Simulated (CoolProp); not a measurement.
The fluid at 298.15 K and 0.698 MPa is throttled through a valve to 0.121 MPa with no heat exchange. The same conditions are run with several fluids, on thermodynamics alone (safety and materials aside).

Model: reference Helmholtz-energy equation of state of each fluid (R124: de Vries 1995; isopentane: Lemmon 2006; R245ca: Zhou 2016; n-perfluorohexane: Gao 2022; n-perfluoropentane: Gao 2022), in CoolProp.

```csv
fluid,temperature change (K),final phase,final density (kg/m³)
R124,-32.6,?,?
isopentane,+0.2,liquid,?
R245ca,+0.1,liquid,?
n-perfluorohexane,+0.2,liquid,?
n-perfluoropentane,+0.1,liquid,?
```

Problem. What belongs in the gaps?

Solution. 
- R124, final phase: two-phase, vapour fraction 0.220
- R124, final density (kg/m³): 35.1
- isopentane, final density (kg/m³): 615
- R245ca, final density (kg/m³): 1390
- n-perfluorohexane, final density (kg/m³): 1680
- n-perfluoropentane, final density (kg/m³): 1600
